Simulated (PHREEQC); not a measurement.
Part of a PHREEQC output (ion-association model, phreeqc.dat) (species under 1e-09 mol/kgw left out):

```
Initial solution 1.

-----------------------------Solution composition------------------------------

	Elements           Molality       Moles

	F                 2.240e-01   2.240e-01
	N(-3)             8.000e-03   8.000e-03
	Si                4.000e-03   4.000e-03

----------------------------Description of solution----------------------------

                                       pH  =   1.843      Charge balance
                                       pe  =   4.000
    Specific Conductance (µS/cm,  25°C)  = 6144
                        Density (g/cm³)  =   0.99909
                               Volume (L)  =   1.00563
                        Activity of water  =   0.996
                 Ionic strength (mol/kgw)  =   2.839e-02
                       Mass of water (kg)  =   1.000e+00
                 Total alkalinity (eq/kg)  =  -2.160e-01
                       Temperature (°C)  =  25.00
                  Electrical balance (eq)  =   1.388e-13
 Percent error, 100*(Cat-|An|)/(Cat+|An|)  =   0.00
                               Iterations  =  11
                                  Total H  = 1.112444e+02
                                  Total O  = 5.550622e+01

----------------------------Distribution of species----------------------------

                                               Log       Log       Log    mole V
   Species          Molality    Activity  Molality  Activity     Gamma  cm³/mol

   H+              1.639e-02   1.436e-02    -1.785    -1.843    -0.057      0.00
   H2O             5.551e+01   9.962e-01     1.744    -0.002     0.000     18.07
F             2.240e-01
   HF              1.770e-01   1.781e-01    -0.752    -0.749     0.003     12.50
   F-              9.761e-03   8.270e-03    -2.010    -2.082    -0.072     -1.19
   HF2-            6.629e-03   5.653e-03    -2.179    -2.248    -0.069     22.19
   SiF6-2          4.000e-03   2.152e-03    -2.398    -2.667    -0.269     43.09
N(-3)         8.000e-03
   NH4+            8.000e-03   6.724e-03    -2.097    -2.172    -0.075     18.07
Si            4.000e-03
   SiF6-2          4.000e-03   2.152e-03    -2.398    -2.667    -0.269     43.09

------------------------------Saturation indices-------------------------------

  Phase               SI** log IAP   log K(298 K,   1 atm)

  Chalcedony       -9.43    -12.98   -3.55  SiO2
  H2(g)           -11.73    -14.84   -3.10  H2
  H2O(g)           -1.50     -0.00    1.50  H2O
  NH3(g)          -11.37     -9.57    1.80  NH3
  O2(g)           -59.82    -62.71   -2.89  O2
  Quartz           -9.00    -12.98   -3.98  SiO2
  SiO2(a)         -10.27    -12.98   -2.71  SiO2

**For a gas, SI = log10(fugacity). Fugacity = pressure * phi / 1 atm.
  For ideal gases, phi = 1.
```

What share of the F does its main species hold, and what mean charge does dissolved F carry?

HF holds 79 % of the F; over all its species the charge per F is -0.11.

This is a speciation only: nothing precipitates in the calculation. SiF6-2 is the database's only silicon fluoride. Rows of some solids may be left out of the saturation table. The pe isn't typed and stays at its default of 4, so the indices of metals, sulfur and redox gases mean little. The printed conductance leaves out ions that have no diffusion coefficient in the database.
